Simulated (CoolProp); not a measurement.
A single-stage vapour-compression cycle with the fluid: evaporating at 243.15 K (dew point), condensing at 283.15 K (bubble point), superheat 0 K, subcooling 5 K, compressor efficiency 0.6, no pressure losses. The same conditions are run with several fluids, on thermodynamics alone (safety and materials aside).

Computed with CoolProp (reference Helmholtz-energy equation of state of each fluid (fluoroethane (R161): Wu 2012; R407C: Lemmon 2003; sulfur hexafluoride: Guder 2009; nitrous oxide: Lemmon 2006; C3F8 (R218): Lemmon 2006; R1123: Akasaka 2020)). Blends and air are pseudo-pure fits.

```csv
fluid,cooling COP,pressure ratio,discharge temperature (K),refrigerating effect (kJ/kg),volumetric capacity (kJ/m³)
fluoroethane (R161),…,…,336.6,…,1210
R407C,…,5.60,336.1,186,1160
sulfur hexafluoride,2.80,3.32,295.1,67.7,…
nitrous oxide,…,3.04,344.8,223,7590
C3F8 (R218),2.84,4.15,283.2,…,899
R1123,3.03,3.59,314.9,151,2720
```

Task: Fill in the missing entries.

Result: 
- fluoroethane (R161), cooling COP: 3.22
- fluoroethane (R161), pressure ratio: 4.24
- fluoroethane (R161), refrigerating effect (kJ/kg): 344
- R407C, cooling COP: 2.67
- sulfur hexafluoride, volumetric capacity (kJ/m³): 2740
- nitrous oxide, cooling COP: 2.78
- C3F8 (R218), refrigerating effect (kJ/kg): 66.3

The compression ends wet for: C3F8 (R218).
